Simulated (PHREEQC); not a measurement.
# Nickel, zinc or cadmium bath: an equilibrium model

Make-up at 65 °C: 0.12 mol ZnSO4, 0.0026 mol NaOH and 0.0097 mol MnSO4 per kg of water. Closed to the air; pH follows from the charge balance.

Computed with PHREEQC (ion-association model, wateq4f.dat).

**Question.** Give the saturation index SI = log(IAP/K) of Zincite(c) (ZnO), Goslarite (ZnSO4:7H2O), before anything precipitates. Which could form?

**Answer.** Zincite(c) +2.71; Goslarite -2.10. Supersaturated: Zincite(c). (pH 6.89.)

Away from 25 °C the constants follow the database's enthalpies or fits; those with neither stay at their 25 °C values.
